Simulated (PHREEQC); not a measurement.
PHREEQC input (ion-association model, wateq4f.dat):

```
SOLUTION 1
  temp 45
  units mmol/kgw
  pH 7 charge
  S(6) 36.54
  Ni 1.54
  Mn(2) 35
END
```

Output:

```
Initial solution 1.

-----------------------------Solution composition------------------------------

	Elements           Molality       Moles

	Mn(2)             3.500e-02   3.500e-02
	Ni                1.540e-03   1.540e-03
	S(6)              3.654e-02   3.654e-02

----------------------------Description of solution----------------------------

                                       pH  =   6.136      Charge balance
                                       pe  =   4.000
                        Activity of water  =   0.999
                 Ionic strength (mol/kgw)  =   8.116e-02
                       Mass of water (kg)  =   1.000e+00
                 Total alkalinity (eq/kg)  =  -4.990e-15
                       Temperature (°C)  =  45.00
                  Electrical balance (eq)  =  -7.780e-12
 Percent error, 100*(Cat-|An|)/(Cat+|An|)  =  -0.00
                               Iterations  =   6
                                  Total H  = 1.110124e+02
                                  Total O  = 5.565238e+01

----------------------------Distribution of species----------------------------

                                               Log       Log       Log    mole V
   Species          Molality    Activity  Molality  Activity     Gamma  cm³/mol

   H+              8.824e-07   7.315e-07    -6.054    -6.136    -0.081      0.00
   OH-             6.965e-08   5.366e-08    -7.157    -7.270    -0.113     (0)
   H2O             5.551e+01   9.990e-01     1.744    -0.000     0.000     18.19
H(0)          6.170e-24
   H2              3.085e-24   3.143e-24   -23.511   -23.503     0.008     (0)
Mn(2)         3.500e-02
   Mn+2            1.937e-02   7.985e-03    -1.713    -2.098    -0.385     (0)
   MnSO4           1.563e-02   1.592e-02    -1.806    -1.798     0.008     (0)
   MnOH+           1.635e-06   1.292e-06    -5.786    -5.889    -0.102     (0)
   Mn(OH)3-        4.081e-19   3.224e-19   -18.389   -18.492    -0.102     (0)
Ni            1.540e-03
   Ni+2            9.195e-04   3.513e-04    -3.036    -3.454    -0.418     (0)
   NiSO4           6.196e-04   6.313e-04    -3.208    -3.200     0.008     (0)
   Ni(SO4)2-2      5.923e-07   2.263e-07    -6.227    -6.645    -0.418     (0)
   NiOH+           3.147e-07   2.474e-07    -6.502    -6.607    -0.104     (0)
   Ni(OH)2         6.432e-11   6.553e-11   -10.192   -10.184     0.008     (0)
   Ni(OH)3-        1.138e-15   8.950e-16   -14.944   -15.048    -0.104     (0)
O(0)          9.249e-40
   O2              4.624e-40   4.711e-40   -39.335   -39.327     0.008     (0)
S(6)          3.654e-02
   SO4-2           2.029e-02   7.843e-03    -1.693    -2.106    -0.413     (0)
   MnSO4           1.563e-02   1.592e-02    -1.806    -1.798     0.008     (0)
   NiSO4           6.196e-04   6.313e-04    -3.208    -3.200     0.008     (0)
   HSO4-           1.137e-06   8.913e-07    -5.944    -6.050    -0.106     (0)
   Ni(SO4)2-2      5.923e-07   2.263e-07    -6.227    -6.645    -0.418     (0)

------------------------------Saturation indices-------------------------------

  Phase               SI** log IAP   log K(318 K,   1 atm)

  Birnessite      -13.16     30.44   43.60  MnO2
  Bunsenite        -2.53      8.82   11.35  NiO
  H2(g)           -20.27    -23.50   -3.23  H2
  H2O(g)           -1.03     -0.00    1.03  H2O
  Hausmannite      -5.60     50.79   56.39  Mn3O4
  Manganite        -5.03     20.31   25.34  MnOOH
  MnSO4            -6.16     -4.20    1.96  MnSO4
  Morenosite       -3.34     -5.56   -2.22  NiSO4:7H2O
  Ni(OH)2          -3.39      8.82   12.20  Ni(OH)2
  Ni4(OH)6SO4     -11.11     20.89   32.00  Ni4(OH)6SO4
  Nsutite         -12.12     30.44   42.56  MnO2
  O2(g)           -36.32    -39.33   -3.01  O2
  Pyrochroite      -5.03     10.17   15.20  Mn(OH)2
  Pyrolusite       -7.94     30.44   38.38  MnO2
  Retgersite       -3.57     -5.56   -1.99  NiSO4:6H2O

**For a gas, SI = log10(fugacity). Fugacity = pressure * phi / 1 atm.
  For ideal gases, phi = 1.
```

This is a speciation only: nothing precipitates in the calculation. Species that the database lacks are ignored. Away from 25 °C the constants follow the database's enthalpies or fits; those with neither stay at their 25 °C values. Rows of some solids may be left out of the saturation table. The pe isn't typed and stays at its default of 4, so the indices of metals, sulfur and redox gases mean little. Solids whose constants lack an enthalpy keep their 25 °C log K in the table.
